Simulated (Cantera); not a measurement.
Source: NASA polynomial tables (part measured, part estimated), evaluated in Cantera. Values are per mole of reaction as written; species without (g) are pure solids or liquids, kept so even where they would boil at 1 bar.

Between 723 and 1523 K, where is each reaction favourable under standard conditions?
- 6 CsOH + 2 NH₃(g) ⇌ 6 H₂O(g) + N₂(g) + 6 Cs(g)
- 4 Cs(g) + 2 NO₂(g) + 2 H₂(g) ⇌ 4 CsOH + N₂(g)


- 6 CsOH + 2 NH₃(g) ⇌ 6 H₂O(g) + N₂(g) + 6 Cs(g): ΔG° is 654 kJ at 723 K and -159 kJ at 1523 K; it changes sign between 1323 and 1423 K. ΔH° is 1294 kJ and ΔS° 953 J/K at 1523 K.
- 4 Cs(g) + 2 NO₂(g) + 2 H₂(g) ⇌ 4 CsOH + N₂(g): ΔG° is -1464 kJ at 723 K and -970 kJ at 1523 K; it stays negative (K > 1). ΔH° is -1858 kJ and ΔS° -583 J/K at 1523 K.
